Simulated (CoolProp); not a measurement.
A single-stage vapour-compression cycle with R1234yf: evaporating at 207.15 K (dew point), condensing at 253.15 K (bubble point), superheat 0 K, subcooling 2 K, compressor efficiency 0.8, no pressure losses. Each further row changes one setting.

Model: reference Helmholtz-energy equation of state, Lemmon 2022, in CoolProp.

```json
[
 {"case": "as stated", "cooling COP": "3.02", "pressure ratio": "10.4", "discharge temperature (K)": "273.3", "refrigerating effect (kJ/kg)": "147", "volumetric capacity (kJ/m³)": "142"},
 {"case": "evaporating temperature 212.15 K", "cooling COP": "___", "pressure ratio": "7.61", "discharge temperature (K)": "___", "refrigerating effect (kJ/kg)": "___", "volumetric capacity (kJ/m³)": "___"},
 {"case": "condensing temperature 248.15 K", "cooling COP": "___", "pressure ratio": "8.48", "discharge temperature (K)": "267.2", "refrigerating effect (kJ/kg)": "153", "volumetric capacity (kJ/m³)": "148"},
 {"case": "subcooling 7 K", "cooling COP": "3.15", "pressure ratio": "10.4", "discharge temperature (K)": "273.3", "refrigerating effect (kJ/kg)": "153", "volumetric capacity (kJ/m³)": "148"},
 {"case": "superheat 10 K", "cooling COP": "3.02", "pressure ratio": "10.4", "discharge temperature (K)": "284.1", "refrigerating effect (kJ/kg)": "154", "volumetric capacity (kJ/m³)": "142"},
 {"case": "compressor efficiency 0.7", "cooling COP": "2.64", "pressure ratio": "10.4", "discharge temperature (K)": "281.2", "refrigerating effect (kJ/kg)": "147", "volumetric capacity (kJ/m³)": "142"}
]
```

**Question.** Fill in the missing entries.

**Answer.** 
- evaporating temperature 212.15 K, cooling COP: 3.55
- evaporating temperature 212.15 K, discharge temperature (K): 269.9
- evaporating temperature 212.15 K, refrigerating effect (kJ/kg): 150
- evaporating temperature 212.15 K, volumetric capacity (kJ/m³): 195
- condensing temperature 248.15 K, cooling COP: 3.48
